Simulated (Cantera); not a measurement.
## Adiabatic ignition

An adiabatic, constant-volume homogeneous reactor starts with C2H4 : O2 : N2 : H2 = 1 : 3.45 : 13 : 0.38 (molar parts), at 1598 K and 48000 Pa.

Computed with Cantera and GRI-Mech 3.0 (53 species, 325 reactions). GRI-Mech 3.0 was tuned for natural gas; its chemistry of ethylene as a main component is partial and can be far from experiment.

| t (s) | T (K) | P (bar) | x C2H4 | x O2 | x C2H | x NO | x HCN | x CH2 |
|---|---|---|---|---|---|---|---|---|
| 1.00e-6 | 1598 | 0.480 | 0.0561 | 0.193 | <1e-12 | <1e-12 | <1e-12 | <1e-12 |
| 4.33e-6 | 1598 | 0.480 | 0.0561 | 0.193 | <1e-12 | <1e-12 | <1e-12 | 1.26e-11 |
| 1.87e-5 | 1598 | 0.480 | 0.0557 | 0.193 | 7.18e-10 | 1.83e-12 | <1e-12 | 4.59e-8 |
| 8.11e-5 | 2752 | 0.886 | <1e-12 | 0.0415 | <1e-12 | 0.000609 | 1.59e-10 | <1e-12 |
| 0.000351 | 2913 | 0.928 | <1e-12 | 0.0377 | <1e-12 | 0.00595 | 1.11e-9 | <1e-12 |
| 0.00152 | 2912 | 0.926 | <1e-12 | 0.0342 | <1e-12 | 0.0152 | 2.21e-9 | <1e-12 |
| 0.00658 | 2911 | 0.926 | <1e-12 | 0.0339 | <1e-12 | 0.0160 | 2.30e-9 | <1e-12 |
| 0.0285 | 2911 | 0.926 | <1e-12 | 0.0339 | <1e-12 | 0.0160 | 2.30e-9 | <1e-12 |
| 0.123 | 2911 | 0.926 | <1e-12 | 0.0339 | <1e-12 | 0.0160 | 2.30e-9 | <1e-12 |
| 0.534 | 2911 | 0.926 | <1e-12 | 0.0339 | <1e-12 | 0.0160 | 2.30e-9 | <1e-12 |
| 2.31 | 2911 | 0.926 | <1e-12 | 0.0339 | <1e-12 | 0.0160 | 2.30e-9 | <1e-12 |
| 10.0 | 2911 | 0.926 | <1e-12 | 0.0339 | <1e-12 | 0.0160 | 2.30e-9 | <1e-12 |
x: mole fraction; the columns are a selection and need not sum to one.

```yaml
time_of_steepest_temperature_rise: 36.1 µs
temperature at 10.0 s: 2911 K
equilibrium_temperature: 2911 K
x(C2H4) at 10.0 s: <1e-12 (gas-phase equilibrium <1e-12)
x(O2) at 10.0 s: 0.0339 (gas-phase equilibrium 0.0339)
x(C2H) at 10.0 s: <1e-12 (gas-phase equilibrium <1e-12)
```
